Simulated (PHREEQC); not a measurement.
PHREEQC input (ion-association model, wateq4f.dat):

```
SOLUTION 1
  temp 25
  units mol/kgw
  pH 7 charge
  S(6) 0.270049
  Ni 0.27
  B 0.00087
  Mn(2) 4.9e-05
END
```

Output (species under 1e-10 mol/kgw left out):

```
Initial solution 1.

-----------------------------Solution composition------------------------------

	Elements           Molality       Moles

	B                 8.700e-04   8.700e-04
	Mn(2)             4.900e-05   4.900e-05
	Ni                2.700e-01   2.700e-01
	S(6)              2.700e-01   2.700e-01

----------------------------Description of solution----------------------------

                                       pH  =   5.911      Charge balance
                                       pe  =   4.000
                        Activity of water  =   0.993
                 Ionic strength (mol/kgw)  =   4.791e-01
                       Mass of water (kg)  =   1.000e+00
                 Total alkalinity (eq/kg)  =  -8.505e-17
                       Temperature (°C)  =  25.00
                  Electrical balance (eq)  =   1.255e-13
 Percent error, 100*(Cat-|An|)/(Cat+|An|)  =   0.00
                               Iterations  =   8
                                  Total H  = 1.110151e+02
                                  Total O  = 5.658903e+01

----------------------------Distribution of species----------------------------

                                               Log       Log       Log    mole V
   Species          Molality    Activity  Molality  Activity     Gamma  cm³/mol

   H+              1.602e-06   1.227e-06    -5.795    -5.911    -0.116      0.00
   OH-             1.274e-08   8.104e-09    -7.895    -8.091    -0.197     (0)
   H2O             5.551e+01   9.934e-01     1.744    -0.003     0.000     18.07
B             8.700e-04
   H3BO3           8.692e-04   9.706e-04    -3.061    -3.013     0.048     (0)
   H2BO3-          7.642e-07   4.551e-07    -6.117    -6.342    -0.225     (0)
Mn(2)         4.900e-05
   MnSO4           2.451e-05   2.737e-05    -4.611    -4.563     0.048     (0)
   Mn+2            2.449e-05   6.190e-06    -4.611    -5.208    -0.597     (0)
   MnOH+           1.884e-10   1.288e-10    -9.725    -9.890    -0.165     (0)
Ni            2.700e-01
   NiSO4           1.495e-01   1.669e-01    -0.825    -0.778     0.048     (0)
   Ni+2            1.197e-01   3.443e-02    -0.922    -1.463    -0.541     (0)
   Ni(SO4)2-2      7.750e-04   2.229e-04    -3.111    -3.652    -0.541     (0)
   NiOH+           5.254e-06   3.848e-06    -5.280    -5.415    -0.135     (0)
   Ni(OH)2         2.021e-09   2.256e-09    -8.695    -8.647     0.048     (0)
S(6)          2.700e-01
   NiSO4           1.495e-01   1.669e-01    -0.825    -0.778     0.048     (0)
   SO4-2           1.190e-01   2.486e-02    -0.924    -1.604    -0.680     (0)
   Ni(SO4)2-2      7.750e-04   2.229e-04    -3.111    -3.652    -0.541     (0)
   MnSO4           2.451e-05   2.737e-05    -4.611    -4.563     0.048     (0)
   HSO4-           4.433e-06   2.966e-06    -5.353    -5.528    -0.174     (0)

------------------------------Saturation indices-------------------------------

  Phase               SI** log IAP   log K(298 K,   1 atm)

  Birnessite      -17.17     26.43   43.60  MnO2
  Bunsenite        -2.09     10.36   12.45  NiO
  H2(g)           -19.82    -22.97   -3.15  H2
  H2O(g)           -1.51     -0.00    1.51  H2O
  Hausmannite     -21.38     39.65   61.03  Mn3O4
  Manganite        -8.82     16.52   25.34  MnOOH
  MnSO4            -9.48     -6.81    2.67  MnSO4
  Morenosite       -0.73     -3.09   -2.36  NiSO4:7H2O
  Ni(OH)2          -0.45     10.35   10.80  Ni(OH)2
  Ni4(OH)6SO4      -4.01     27.99   32.00  Ni4(OH)6SO4
  Nsutite         -16.13     26.43   42.56  MnO2
  O2(g)           -43.55    -46.44   -2.89  O2
  Pyrochroite      -8.59      6.61   15.20  Mn(OH)2
  Pyrolusite      -14.95     26.43   41.38  MnO2
  Retgersite       -1.04     -3.08   -2.04  NiSO4:6H2O

**For a gas, SI = log10(fugacity). Fugacity = pressure * phi / 1 atm.
  For ideal gases, phi = 1.
```

No solid was allowed to form. Complexes and solids missing from the database can't appear. Rows of some solids may be left out of the saturation table. The pe isn't typed and stays at its default of 4, so the indices of metals, sulfur and redox gases mean little.
